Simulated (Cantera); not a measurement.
## Equilibrium for titanium nitride, carbide and oxide coatings: Ti(NMe2)4 + NH3

Charge: 1 mol Ti(NMe2)4, 1.5 mol NH3, held at 0.220 bar.

Equilibrium computed with Cantera from the NASA thermochemical tables; the gas is ideal and each condensed phase is pure. Candidate condensed phases: C, C6H6, C7H8, C8H18, Ti, TiC, TiN; 93 gas species. The feed counts by its element totals alone. TiN, TiC: taken at fixed stoichiometry. Condensed phases not in the tables: solid solutions among these carbides, nitrides and lower oxides. Equilibrium is a limit: real reactors are often held back by kinetics, nucleation or transport.

From 902 °C to 1302 °C the condensed part is C(graphite) + TiN(s). From 1402 °C to 1902 °C the condensed part is C(graphite) + TiC(s).

```
T (°C)  log p H2  log p N2  log p HCN  log p H  log p CH4  log p C2H2 (acetylene)  n C(graphite)  n TiN(s)  n TiC(s)
------  --------  --------  ---------  -------  ---------  ----------------------  -------------  --------  --------
902        -0.72     -1.52      -5.37    -7.27      -3.16                   -7.92           7.95      1.00         0
1002       -0.72     -1.52      -4.91    -6.49      -3.48                   -7.14           7.97      1.00         0
1102       -0.72     -1.52      -4.52    -5.83      -3.75                   -6.47           7.98      1.00         0
1202       -0.72     -1.52      -4.18    -5.25      -3.98                   -5.90           7.99      1.00         0
1302       -0.72     -1.52      -3.88    -4.74      -4.18                   -5.40           7.98      1.00         0
1402       -0.73     -1.45      -3.59    -4.30      -4.39                   -4.97           6.97         0      1.00
1502       -0.74     -1.45      -3.36    -3.91      -4.55                   -4.58           6.96         0      1.00
1602       -0.74     -1.45      -3.15    -3.55      -4.69                   -4.24           6.93         0      1.00
1702       -0.74     -1.46      -2.97    -3.23      -4.82                   -3.92           6.89         0      1.00
1802       -0.74     -1.46      -2.81    -2.94      -4.93                   -3.65           6.84         0      1.00
1902       -0.74     -1.47      -2.66    -2.68      -5.04                   -3.39           6.75         0     1.000
```
log p: log10 of the partial pressure in bar; n: condensed amount in mol.
